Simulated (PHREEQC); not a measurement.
Part of a PHREEQC output (ion-association model, wateq4f.dat) (species under 1e-09 mol/kgw left out):

```
Initial solution 1.

-----------------------------Solution composition------------------------------

	Elements           Molality       Moles

	F                 4.100e-02   4.100e-02
	N(-3)             1.200e-02   1.200e-02
	S(6)              2.200e-04   2.200e-04
	Si                2.400e-07   2.400e-07

----------------------------Description of solution----------------------------

                                       pH  =   2.805      Charge balance
                                       pe  =   4.000
                        Activity of water  =   0.999
                 Ionic strength (mol/kgw)  =   1.390e-02
                       Mass of water (kg)  =   1.000e+00
                 Total alkalinity (eq/kg)  =  -2.944e-02
                       Temperature (°C)  =  20.00
                  Electrical balance (eq)  =  -6.238e-16
 Percent error, 100*(Cat-|An|)/(Cat+|An|)  =  -0.00
                               Iterations  =  12
                                  Total H  = 1.110899e+02
                                  Total O  = 5.550710e+01

----------------------------Distribution of species----------------------------

                                               Log       Log       Log    mole V
   Species          Molality    Activity  Molality  Activity     Gamma  cm³/mol

   H+              1.734e-03   1.566e-03    -2.761    -2.805    -0.044      0.00
   H2O             5.551e+01   9.991e-01     1.744    -0.000     0.000     18.05
F             4.100e-02
   HF              2.326e-02   2.333e-02    -1.633    -1.632     0.001     (0)
   F-              1.226e-02   1.086e-02    -1.912    -1.964    -0.053     (0)
   H2F2            1.690e-03   1.695e-03    -2.772    -2.771     0.001     (0)
   HF2-            1.052e-03   9.324e-04    -2.978    -3.030    -0.053     (0)
   SiF6-2          2.400e-07   1.515e-07    -6.620    -6.820    -0.200     (0)
N(-3)         1.200e-02
   NH4+            1.198e-02   1.065e-02    -1.921    -1.973    -0.051     (0)
   NH4SO4-         1.788e-05   1.593e-05    -4.748    -4.798    -0.050     (0)
   NH3             2.706e-09   2.706e-09    -8.568    -8.568     0.000     (0)
S(6)          2.200e-04
   SO4-2           1.843e-04   1.161e-04    -3.735    -3.935    -0.200     (0)
   NH4SO4-         1.788e-05   1.593e-05    -4.748    -4.798    -0.050     (0)
   HSO4-           1.786e-05   1.589e-05    -4.748    -4.799    -0.051     (0)
Si            2.400e-07
   SiF6-2          2.400e-07   1.515e-07    -6.620    -6.820    -0.200     (0)

------------------------------Saturation indices-------------------------------

  Phase               SI** log IAP   log K(293 K,   1 atm)

  Chalcedony      -10.59    -14.20   -3.61  SiO2
  Cristobalite    -10.54    -14.20   -3.66  SiO2
  H2(g)           -13.61    -16.74   -3.13  H2
  H2O(g)           -1.64     -0.00    1.64  H2O
  NH3(g)          -10.44     -8.57    1.87  NH3
  O2(g)           -57.69    -60.54   -2.85  O2
  Quartz          -10.14    -14.20   -4.06  SiO2
  Silicagel       -11.12    -14.20   -3.07  SiO2
  SiO2(a)         -11.44    -14.20   -2.75  SiO2

**For a gas, SI = log10(fugacity). Fugacity = pressure * phi / 1 atm.
  For ideal gases, phi = 1.
```

Problem. What share of the S does its main species hold, and what mean charge does dissolved S carry?

Solution. SO4-2 holds 84 % of the S; over all its species the charge per S is -1.84.

This is a speciation only: nothing precipitates in the calculation. Complexes and solids missing from the database can't appear. wateq4f.dat counts part of the HF as a dimer, H2F2, which phreeqc.dat doesn't know; its constant is uncertain. SiF6-2 is the database's only silicon fluoride. Rows of some solids may be left out of the saturation table. The pe isn't typed and stays at its default of 4, so the indices of metals, sulfur and redox gases mean little.
